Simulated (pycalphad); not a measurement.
Source of the numbers: pycalphad with the COST 507 light-alloy database (1999); pressure 1 atm. The data set is of 1999 and partly superseded. Amounts are mole fractions of atoms. Diffusion is slow at the low end, where real alloys seldom reach equilibrium.

Q: Give the equilibrium state of Si-82.31Mn (wt.%) at 1450 K.

A: liquid, fraction 0.810, with 83.6 Mn wt.%; MN5SI3, fraction 0.190, with 76.5 Mn wt.%.

Q: Give the equilibrium state of Si-82.31Mn (wt.%) at 600 K.

A: 
```
T = 600.00 K, P = 101325 Pa, N = 1 mol of atoms
G = -42588 J/mol, H = -11814 J/mol, S = 51.29 J/(mol K)  (SER reference)
chemical potentials (J/mol): Si -81510, Mn -26223
phase             fraction      x(Si)      x(Mn)
MN3SI               0.6320     0.2500     0.7500
MN5SI3              0.3680     0.3750     0.6250
```

Database names, with the compositions (at.%) that they take in these runs: MN5SI3: Mn 62 Si 38; MN3SI: Mn 75 Si 25.
